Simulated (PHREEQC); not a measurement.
PHREEQC input (ion-association model, phreeqc.dat):

```
SOLUTION 1
  temp 25
  units mmol/kgw
  pH 7 charge
  P 12
  K 12
  C(4) 0.11
  Na 0.22
END
```

Output (species under 1e-12 mol/kgw left out):

```
Initial solution 1.

-----------------------------Solution composition------------------------------

	Elements           Molality       Moles

	C(4)              1.100e-04   1.100e-04
	K                 1.200e-02   1.200e-02
	Na                2.200e-04   2.200e-04
	P                 1.200e-02   1.200e-02

----------------------------Description of solution----------------------------

                                       pH  =   5.331      Charge balance
                                       pe  =   4.000
    Specific Conductance (µS/cm,  25°C)  = 1194
                        Density (g/cm³)  =   0.99818
                               Volume (L)  =   1.00347
                        Activity of water  =   1.000
                 Ionic strength (mol/kgw)  =   1.244e-02
                       Mass of water (kg)  =   1.000e+00
                 Total alkalinity (eq/kg)  =   2.200e-04
                       Total CO2 (mol/kg)  =   1.100e-04
                       Temperature (°C)  =  25.00
                  Electrical balance (eq)  =  -8.974e-16
 Percent error, 100*(Cat-|An|)/(Cat+|An|)  =  -0.00
                               Iterations  =   9
                                  Total H  = 1.110362e+02
                                  Total O  = 5.555445e+01

----------------------------Distribution of species----------------------------

                                               Log       Log       Log    mole V
   Species          Molality    Activity  Molality  Activity     Gamma  cm³/mol

   H+              5.153e-06   4.669e-06    -5.288    -5.331    -0.043      0.00
   OH-             2.434e-09   2.167e-09    -8.614    -8.664    -0.050     -4.02
   H2O             5.551e+01   9.996e-01     1.744    -0.000     0.000     18.07
C(4)          1.100e-04
   CO2             9.941e-05   9.969e-05    -4.003    -4.001     0.001     34.43
   HCO3-           1.059e-05   9.493e-06    -4.975    -5.023    -0.047     24.79
   NaHCO3          1.047e-09   1.050e-09    -8.980    -8.979     0.001      1.80
   (CO2)2          1.819e-10   1.824e-10    -9.740    -9.739     0.001     68.87
   CO3-2           1.477e-10   9.534e-11    -9.831   -10.021    -0.190     -4.97
K             1.200e-02
   K+              1.200e-02   1.069e-02    -1.921    -1.971    -0.050      9.08
   KHPO4-          3.261e-06   2.924e-06    -5.487    -5.534    -0.047     38.20
Na            2.200e-04
   Na+             2.199e-04   1.967e-04    -3.658    -3.706    -0.048     -1.36
   NaHPO4-         6.003e-08   5.382e-08    -7.222    -7.269    -0.047     34.37
   NaHCO3          1.047e-09   1.050e-09    -8.980    -8.979     0.001      1.80
P             1.200e-02
   H2PO4-          1.177e-02   1.055e-02    -1.929    -1.977    -0.047     33.30
   HPO4-2          2.185e-04   1.403e-04    -3.661    -3.853    -0.192      7.01
   H3PO4           7.233e-06   7.254e-06    -5.141    -5.139     0.001     47.41
   KHPO4-          3.261e-06   2.924e-06    -5.487    -5.534    -0.047     38.20
   NaHPO4-         6.003e-08   5.382e-08    -7.222    -7.269    -0.047     34.37
   PO4-3           3.788e-11   1.355e-11   -10.422   -10.868    -0.447    -22.57

------------------------------Saturation indices-------------------------------

  Phase               SI** log IAP   log K(298 K,   1 atm)

  CO2(g)           -2.53     -4.00   -1.47  CO2
  H2(g)           -18.71    -21.81   -3.10  H2
  H2O(g)           -1.50     -0.00    1.50  H2O
  O2(g)           -45.86    -48.76   -2.89  O2

**For a gas, SI = log10(fugacity). Fugacity = pressure * phi / 1 atm.
  For ideal gases, phi = 1.
```

This is a speciation only: nothing precipitates in the calculation. Rows of some solids may be left out of the saturation table. The pe isn't typed and stays at its default of 4, so the indices of metals, sulfur and redox gases mean little.
